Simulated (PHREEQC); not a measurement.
Part of a PHREEQC output (ion-association model, phreeqc.dat) (species under 1e-09 mol/kgw left out):

```
Initial solution 1.

-----------------------------Solution composition------------------------------

	Elements           Molality       Moles

	K                 2.600e-02   2.600e-02
	S(6)              2.600e-02   2.600e-02

----------------------------Description of solution----------------------------

                                       pH  =   1.876      Charge balance
                                       pe  =   4.000
    Specific Conductance (µS/cm,  25°C)  = 8549
                        Density (g/cm³)  =   0.99967
                               Volume (L)  =   1.00387
                        Activity of water  =   0.999
                 Ionic strength (mol/kgw)  =   5.507e-02
                       Mass of water (kg)  =   1.000e+00
                 Total alkalinity (eq/kg)  =  -2.600e-02
                       Temperature (°C)  =  25.00
                  Electrical balance (eq)  =  -2.629e-12
 Percent error, 100*(Cat-|An|)/(Cat+|An|)  =  -0.00
                               Iterations  =   9
                                  Total H  = 1.110384e+02
                                  Total O  = 5.561022e+01

----------------------------Distribution of species----------------------------

                                               Log       Log       Log    mole V
   Species          Molality    Activity  Molality  Activity     Gamma  cm³/mol

   H+              1.565e-02   1.330e-02    -1.805    -1.876    -0.071      0.00
   H2O             5.551e+01   9.989e-01     1.744    -0.000     0.000     18.07
K             2.600e-02
   K+              2.488e-02   2.007e-02    -1.604    -1.698    -0.093      9.18
   KSO4-           1.118e-03   9.201e-04    -2.952    -3.036    -0.085     34.30
S(6)          2.600e-02
   SO4-2           1.453e-02   6.526e-03    -1.838    -2.185    -0.348     15.28
   HSO4-           1.035e-02   8.440e-03    -1.985    -2.074    -0.089     40.46
   KSO4-           1.118e-03   9.201e-04    -2.952    -3.036    -0.085     34.30

------------------------------Saturation indices-------------------------------

  Phase               SI** log IAP   log K(298 K,   1 atm)

  H2(g)           -11.80    -14.90   -3.10  H2
  H2O(g)           -1.50     -0.00    1.50  H2O
  O2(g)           -59.68    -62.58   -2.89  O2

**For a gas, SI = log10(fugacity). Fugacity = pressure * phi / 1 atm.
  For ideal gases, phi = 1.
```

What share of the K does its main species hold, and what mean charge does dissolved K carry?

K+ holds 96 % of the K; over all its species the charge per K is 0.91.

This is a speciation only: nothing precipitates in the calculation. Species that the database lacks are ignored. Rows of some solids may be left out of the saturation table. The pe isn't typed and stays at its default of 4, so the indices of metals, sulfur and redox gases mean little.
